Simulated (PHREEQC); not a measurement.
1.4 g of hydrous ferric oxide (600 m²/g; 0.2 weak and 0.005 strong sites per Fe, Dzombak-Morel constants, diffuse double layer) in 1 kg of water with 0.005 mol/kgw of an inert sodium salt and 0.00073 mol/kgw NaAsO2, at 25 °C; the pH is set by adding NaOH or the inert anion's acid. The system is closed to oxygen. CO2 from the air is kept out. Nothing may precipitate in this run.

Equilibrium calculation in PHREEQC: ion-association model, wateq4f.dat.

Question: Predict surface charge σ (C/m²), surface potential ψ (mV) at pH = 5, 5.67, 7.67, 8.33, 9.67.

Answer: 
```tsv
pH	surface charge σ (C/m²)	surface potential ψ (mV)
5	0.088	152
5.67	0.051	125
7.67	0.004	24
8.33	-0.002	-12
9.67	-0.022	-84
```

The oxide is taken as insoluble; below pH 4 it would dissolve.
